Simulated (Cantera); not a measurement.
A perfectly stirred reactor is fed with C2H4 : O2 : N2 = 0.013 : 0.02 : 1 (molar parts), at 750 Torr; it is held at 975 K, and followed from long to short residence time.

Computed with Cantera and GRI-Mech 3.0 (53 species, 325 reactions). GRI-Mech 3.0 was tuned for natural gas; its chemistry of ethylene as a main component is partial and can be far from experiment. The temperature is held fixed by assumption; the heat of reaction is taken as removed at once.

x: mole fraction; the columns are a selection and need not sum to one.

| τ (s) | x C2H4 | x O2 | x CH4 | x N2O | x C2H2 |
|---|---|---|---|---|---|
| 11 | 0.00194 | 0.000899 | 0.00148 | ? | 5.09e-5 |
| 2.5 | 0.00267 | 0.00164 | 0.000910 | ? | 5.61e-5 |
| 0.54 | 0.00356 | 0.00299 | 0.000518 | ? | 6.35e-5 |
| 0.12 | 0.00487 | 0.00542 | 0.000272 | ? | 7.15e-5 |
| 0.027 | 0.00818 | 0.0118 | 8.05e-5 | 4.94e-10 | 6.07e-5 |
| 0.0059 | 0.0117 | 0.0180 | 1.29e-5 | 8.67e-11 | 1.49e-5 |
| 0.0013 | 0.0126 | 0.0194 | <1e-12 | <1e-12 | 6.44e-11 |

Task: Complete the blanks.

Result: 
- 11, x N2O: 3.09e-9
- 2.5, x N2O: 2.49e-9
- 0.54, x N2O: 1.77e-9
- 0.12, x N2O: 1.14e-9
